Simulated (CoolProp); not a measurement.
A single-stage vapour-compression cycle with the fluid: evaporating at 228.15 K (dew point), condensing at 266.15 K (bubble point), superheat 0 K, subcooling 0 K, compressor efficiency 0.65, no pressure losses. The same conditions are run with several fluids, on thermodynamics alone (safety and materials aside).

The numbers come from the reference Helmholtz-energy equation of state of each fluid (vinyl chloride: Thol 2022; R142b: Lemmon 2006; R1234ze(E): Thol 2016; trans-2-butene: Lemmon 2005; nitrous oxide: Lemmon 2006; fluoroethane (R161): Wu 2012) in CoolProp.

Rank vinyl chloride, R142b, R1234ze(E), trans-2-butene, nitrous oxide, fluoroethane (R161) by cooling COP, highest first.

trans-2-butene (3.46), R142b (3.44), vinyl chloride (3.42), fluoroethane (R161) (3.39), R1234ze(E) (3.35), nitrous oxide (3.05)

```json
[
 {"fluid": "vinyl chloride", "pressure ratio": "5.81", "discharge temperature (K)": "343.3", "refrigerating effect (kJ/kg)": "324", "volumetric capacity (kJ/m³)": "247"},
 {"fluid": "R142b", "pressure ratio": "6.12", "discharge temperature (K)": "304.2", "refrigerating effect (kJ/kg)": "197", "volumetric capacity (kJ/m³)": "190"},
 {"fluid": "R1234ze(E)", "pressure ratio": "5.94", "discharge temperature (K)": "290.4", "refrigerating effect (kJ/kg)": "162", "volumetric capacity (kJ/m³)": "276"},
 {"fluid": "trans-2-butene", "pressure ratio": "6.38", "discharge temperature (K)": "302.3", "refrigerating effect (kJ/kg)": "364", "volumetric capacity (kJ/m³)": "126"},
 {"fluid": "nitrous oxide", "pressure ratio": "3.32", "discharge temperature (K)": "329.8", "refrigerating effect (kJ/kg)": "245", "volumetric capacity (kJ/m³)": "5000"},
 {"fluid": "fluoroethane (R161)", "pressure ratio": "4.85", "discharge temperature (K)": "321.8", "refrigerating effect (kJ/kg)": "356", "volumetric capacity (kJ/m³)": "658"}
]
```
